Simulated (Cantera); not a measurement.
Feed: 1 mol acetone, 0.12 mol CO2, 46 mol H2, held at 2950 K and 0.100 bar.

Cantera equilibrium calculation (NASA polynomials, part measured and part estimated; ideal gas, pure solids and liquids). Candidate condensed phases: C, C6H6, C7H8, C8H18, H2O; 110 gas species. The feed counts by its element totals alone. The numbers say what is thermodynamically allowed, not how fast it happens.

Base state: H2 0.626, H 0.338, CO 0.0205, C2H2 (acetylene) 0.0132, C2H 0.00114, C3 0.000448, C 0.000196, C4H2 0.000116 (mole fractions); condensed: gas only.

Task: What changes in the equilibrium state with this change: CO2 from 0.12 to 1.5 mol?

Result: 
```csv
species,before,after
H2,0.626,0.602
H,0.338,0.331
CO,0.0205,0.0629
C2H2 (acetylene),0.0132,0.00343
C4H2,0.000116,8.13e-6
C3,0.000448,6.27e-5
```

Task: What changes in the equilibrium state with this change: temperature from 2950 K to 2550 K?

Result: 
| species | before | after |
|---|---|---|
| H2 | 0.626 | 0.872 |
| H | 0.338 | 0.0921 |
| CO | 0.0205 | 0.0235 |
| C2H2 (acetylene) | 0.0132 | 0.0116 |
| C2 | 7.18e-5 | 9.91e-7 |
| C | 0.000196 | 3.26e-6 |
| C3 | 0.000448 | 1.07e-5 |
| CH | 2.39e-5 | 1.04e-6 |
| C(graphite), mol | 0 | 0.629 |

Task: What changes in the equilibrium state with this change: CO2 from 0.12 to 1.4 mol?

Result: 
| species | before | after |
|---|---|---|
| H2 | 0.626 | 0.603 |
| H | 0.338 | 0.332 |
| CO | 0.0205 | 0.0600 |
| C2H2 (acetylene) | 0.0132 | 0.00412 |
| C4H2 | 0.000116 | 1.17e-5 |
| C3 | 0.000448 | 8.23e-5 |
| C2H2 (vinylidene) | 3.71e-5 | 1.15e-5 |
